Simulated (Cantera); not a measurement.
What does this Cantera script print?

```python
import numpy as np
import cantera as ct

gas_names = """
    O2 N2
""".split()
cond_names = """
    Ti(a) TiN(s) TiO(a) TiO2(ru) Ti2O3(b) Ti3O5(b) Ti4O7(s)
""".split()


# ... load() reads the species with a 1 bar reference pressure and builds the phases ...
species = {s.name: s for s in load("nasa_gas.yaml", gas_names) + load("nasa_condensed.yaml", cond_names)}
T = 1025
g = {n: (s.thermo.h(T) - T * s.thermo.s(T)) / (ct.gas_constant * T * np.log(10)) for n, s in species.items()}
valid = cond_names  # the entries whose range holds T


def stable(la, lb):
    # potentials (over RT ln 10) of the two non-metals from log10 p(O2) and log10 p(N2) in bar
    mu = {}
    mu["O"] = (g["O2"] + la) / 2
    mu["N"] = (g["N2"] + lb) / 2
    cost = {}
    for n in valid:
        c = species[n].composition
        cost[n] = (g[n] - sum(c.get(e, 0) * m for e, m in mu.items())) / c["Ti"]
    return min(cost, key=cost.get)


results = []
for lb in [0, -2.1, -4.2, -6.3, -8.4, -10.6, -12.7, -14.8, -16.9, -19]:
    row = [stable(la, lb) for la in [-27, -25.4, -23.9, -22.3, -20.8, -19.2, -17.7, -16.1, -14.6, -13, -11.4, -9.9, -8.3, -6.8, -5.2, -3.7, -2.1, -0.6, 1]]
    results.append(row)
    print(f"{lb:6.1f}  " + " ".join(f"{valid.index(n):x}" for n in row))
print("key: " + ", ".join(f"{i:x} {n}" for i, n in enumerate(valid)))
```

Output:

```
   0.0  1 3 3 3 3 3 3 3 3 3 3 3 3 3 3 3 3 3 3
  -2.1  3 3 3 3 3 3 3 3 3 3 3 3 3 3 3 3 3 3 3
  -4.2  3 3 3 3 3 3 3 3 3 3 3 3 3 3 3 3 3 3 3
  -6.3  3 3 3 3 3 3 3 3 3 3 3 3 3 3 3 3 3 3 3
  -8.4  3 3 3 3 3 3 3 3 3 3 3 3 3 3 3 3 3 3 3
 -10.6  3 3 3 3 3 3 3 3 3 3 3 3 3 3 3 3 3 3 3
 -12.7  3 3 3 3 3 3 3 3 3 3 3 3 3 3 3 3 3 3 3
 -14.8  3 3 3 3 3 3 3 3 3 3 3 3 3 3 3 3 3 3 3
 -16.9  3 3 3 3 3 3 3 3 3 3 3 3 3 3 3 3 3 3 3
 -19.0  3 3 3 3 3 3 3 3 3 3 3 3 3 3 3 3 3 3 3
key: 0 Ti(a), 1 TiN(s), 2 TiO(a), 3 TiO2(ru), 4 Ti2O3(b), 5 Ti3O5(b), 6 Ti4O7(s)
```

Source: NASA polynomial tables (part measured, part estimated), evaluated in Cantera. TiN, TiO: taken at fixed stoichiometry. Not in the tables: Magnéli phases beyond Ti4O7, Ti2N.
